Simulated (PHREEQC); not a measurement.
Predominance of Fe at 25 °C: total Fe 5e-06 mol/kgw, Cl 0.029, in an inert sodium salt; pH is set by adding NaOH or an inert acid, and the ionic strength runs from 0.088 to 0.11 mol/kgw over the map. No CO2 enters from the air. The second axis is log10 of total F in mol/kgw; Fe is present as Fe(3), under 0.21 atm of O2. Solids allowed: Hematite. Others were left out.  Each point names the form that holds most of the Fe.

Model: ion-association model, wateq4f.dat, run in PHREEQC.

```
log total F | pH from 2 to 12 in steps of 0.83
  -2.6 | 2 1 1 1 1 1 1 1 1 1 1 1 1
  -3.1 | 3 1 1 1 1 1 1 1 1 1 1 1 1
  -3.6 | 1 1 1 1 1 1 1 1 1 1 1 1 1
  -4.1 | 1 1 1 1 1 1 1 1 1 1 1 1 1
  -4.6 | 1 1 1 1 1 1 1 1 1 1 1 1 1
  -5.1 | 1 1 1 1 1 1 1 1 1 1 1 1 1
  -5.6 | 1 1 1 1 1 1 1 1 1 1 1 1 1
  -6.1 | 1 1 1 1 1 1 1 1 1 1 1 1 1
  -6.6 | 1 1 1 1 1 1 1 1 1 1 1 1 1
  -7.1 | 1 1 1 1 1 1 1 1 1 1 1 1 1
  -7.6 | 1 1 1 1 1 1 1 1 1 1 1 1 1
  -8.1 | 1 1 1 1 1 1 1 1 1 1 1 1 1
  -8.6 | 1 1 1 1 1 1 1 1 1 1 1 1 1
```

Key: 1 = Hematite (solid), 2 = FeF2+, 3 = FeF+2.

Phases and species missing from the database can't appear, and slow reactions may keep a real system off this map. Fluoro complexes past AlF4- and FeF3 are missing from the database.
